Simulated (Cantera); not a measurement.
A Cantera script and what it prints.

```python
import numpy as np
import cantera as ct

gas_names = """
    C CN CO CO2 C2 CCN CNC C2N2 C2O C3 C3O2 C4 C4N2 C5 N NCO NO NO2 NO3 N2 N2O O O2 O3 Si SiC SiC2 SiN
    SiO SiO2 Si2 Si2C Si2N Si3
""".split()
cond_names = """
    C(gr) Si(cr) Si(L) SiC(b) SiO2(Lqz) SiO2(hqz) SiO2(L) Si2N2O(s) Si3N4(a)
""".split()


# ... load() reads the species with a 1 bar reference pressure and builds the phases ...
atoms = {
    'SiC': {'Si': 1, 'C': 1},
    'CO2': {'C': 1, 'O': 2},
    'N2': {'N': 2},
}
top_T = {'C(gr)': 4500, 'SiC(b)': 3050, 'Si2N2O(s)': 2100, 'Si3N4(a)': 2400}  # K; cautious upper limits of use, not melting points


# ... equilibrate(T, P, feed) seeds the gas with the atoms and calls Mixture.equilibrate('TP', solver="vcs", rtol=1e-11, max_steps=5000) ...
results = []
feed = {'SiC': 1, 'CO2': 0.07, 'N2': 290}  # mol
P = 160  # Pa
for T in [1750, 1775, 1800, 1825, 1850, 1875, 1900, 1925, 1950, 1975, 2000, 2025, 2050, 2075]:
    mix = equilibrate(T, P, feed)
    results.append((T, P, feed, dict(zip(mix.species_names, mix.species_moles))))
    x = sorted(zip(gas.X, gas.species_names), reverse=True)
    print(f"T = {T:g} K  P = {P:g} Pa  gas = {mix.phase_moles(0):.4g} mol")
    print("   x: " + "  ".join(f"{s} {v:.3e}" for v, s in x if v > 0.001))
    print("   condensed (mol): " + ("  ".join(f"{mix.phase(i).name} {mix.phase_moles(i):.4g}"
          for i in range(1, mix.n_phases) if mix.phase_moles(i) > 1e-12) or "none"))
```

It prints:

```
T = 1750 K  P = 160 Pa  gas = 290.2 mol
   x: N2 9.994e-01
   condensed (mol): SiC(b) 0.9491
T = 1775 K  P = 160 Pa  gas = 290.2 mol
   x: N2 9.994e-01
   condensed (mol): SiC(b) 0.9438
T = 1800 K  P = 160 Pa  gas = 290.2 mol
   x: N2 9.993e-01
   condensed (mol): SiC(b) 0.9386
T = 1825 K  P = 160 Pa  gas = 290.2 mol
   x: N2 9.993e-01
   condensed (mol): SiC(b) 0.9342
T = 1850 K  P = 160 Pa  gas = 290.2 mol
   x: N2 9.993e-01
   condensed (mol): SiC(b) 0.9308
T = 1875 K  P = 160 Pa  gas = 290.2 mol
   x: N2 9.993e-01
   condensed (mol): SiC(b) 0.9276
T = 1900 K  P = 160 Pa  gas = 290.2 mol
   x: N2 9.992e-01
   condensed (mol): C(gr) 0.01621  SiC(b) 0.9076
T = 1925 K  P = 160 Pa  gas = 290.3 mol
   x: N2 9.990e-01
   condensed (mol): C(gr) 0.06065  SiC(b) 0.8584
T = 1950 K  P = 160 Pa  gas = 290.3 mol
   x: N2 9.988e-01
   condensed (mol): C(gr) 0.1262  SiC(b) 0.7851
T = 1975 K  P = 160 Pa  gas = 290.5 mol
   x: N2 9.984e-01  Si 1.009e-03
   condensed (mol): C(gr) 0.222  SiC(b) 0.6766
T = 2000 K  P = 160 Pa  gas = 290.6 mol
   x: N2 9.979e-01  Si 1.492e-03
   condensed (mol): C(gr) 0.3606  SiC(b) 0.5177
T = 2025 K  P = 160 Pa  gas = 290.8 mol
   x: N2 9.971e-01  Si 2.186e-03
   condensed (mol): C(gr) 0.5593  SiC(b) 0.2867
T = 2050 K  P = 160 Pa  gas = 291.1 mol
   x: N2 9.962e-01  Si 3.039e-03
   condensed (mol): C(gr) 0.8014
T = 2075 K  P = 160 Pa  gas = 291.1 mol
   x: N2 9.961e-01  Si 3.067e-03
   condensed (mol): C(gr) 0.7925
```

Equilibrium computed with Cantera from the NASA thermochemical tables; the gas is ideal and each condensed phase is pure. The tables' values for SiN are old estimates; treat these amounts as uncertain.
